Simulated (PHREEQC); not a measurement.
Part of a PHREEQC output (Pitzer model, pitzer.dat) (species under 1e-09 mol/kgw left out):

```
Initial solution 1.

-----------------------------Solution composition------------------------------

	Elements           Molality       Moles

	C(4)              2.700e-02   2.700e-02
	K                 3.300e-03   3.300e-03
	Na                2.700e-02   2.700e-02

----------------------------Description of solution----------------------------

                                       pH  =   8.964      Charge balance
                                       pe  =   4.000
    Specific Conductance (µS/cm,  69°C)  = 5892
                        Density (g/cm³)  =   0.98005
                               Volume (L)  =   1.02280
                        Activity of water  =   0.999
                 Ionic strength (mol/kgw)  =   3.347e-02
                       Mass of water (kg)  =   1.000e+00
                 Total alkalinity (eq/kg)  =   3.030e-02
                       Total CO2 (mol/kg)  =   2.700e-02
                       Temperature (°C)  =  69.00
                  Electrical balance (eq)  =  -4.345e-15
 Percent error, 100*(Cat-|An|)/(Cat+|An|)  =  -0.00
                               Iterations  =  12
                         Gamma iterations  =   3
                      Osmotic coefficient  =   0.94341
                         Density of water  =   0.97833
                                  Total H  = 1.110364e+02
                                  Total O  = 5.558734e+01

----------------------------Distribution of species----------------------------

                                                    MacInnes  MacInnes
                                MacInnes       Log       Log       Log    mole V
   Species          Molality    Activity  Molality  Activity     Gamma  cm³/mol

   OH-             1.707e-04   1.414e-04    -3.768    -3.850    -0.082     -3.95
   H+              1.382e-09   1.087e-09    -8.859    -8.964    -0.104      0.00
   H2O             5.551e+01   9.990e-01     1.744    -0.000     0.000     18.42
C(4)          2.700e-02
   HCO3-           2.378e-02   2.107e-02    -1.624    -1.676    -0.052     26.04
   CO3-2           3.174e-03   1.407e-03    -2.498    -2.852    -0.354     -3.01
   CO2             4.507e-05   4.530e-05    -4.346    -4.344     0.002     36.71
K             3.300e-03
   K+              3.300e-03   2.651e-03    -2.481    -2.577    -0.095     10.01
Na            2.700e-02
   Na+             2.700e-02   2.306e-02    -1.569    -1.637    -0.069      0.11

------------------------------Saturation indices-------------------------------

  Phase               SI** log IAP   log K(342 K,   1 atm)

  CO2(g)           -2.50     -4.34   -1.84  CO2
  H2O(g)           -0.53     -0.00    0.53  H2O
  Kalicinite       -4.45    -14.39   -9.94  KHCO3
  Nahcolite        -2.71    -13.45  -10.74  NaHCO3
  Natron           -5.31     -6.13   -0.82  Na2CO3:10H2O
  Trona            -8.20    -19.58  -11.38  Na3H(CO3)2:2H2O

**For a gas, SI = log10(fugacity). Fugacity = pressure * phi / 1 atm.
  For ideal gases, phi = 1.
```

Problem. What share of the C does its main species hold, and what mean charge does dissolved C carry?

Solution. HCO3- holds 88 % of the C; over all its species the charge per C is -1.12.

No solid was allowed to form. Constants without temperature data keep their 25 °C values here. Rows of some solids may be left out of the saturation table. The pe isn't typed and stays at its default of 4, so the indices of metals, sulfur and redox gases mean little. Solids whose constants lack an enthalpy keep their 25 °C log K in the table.
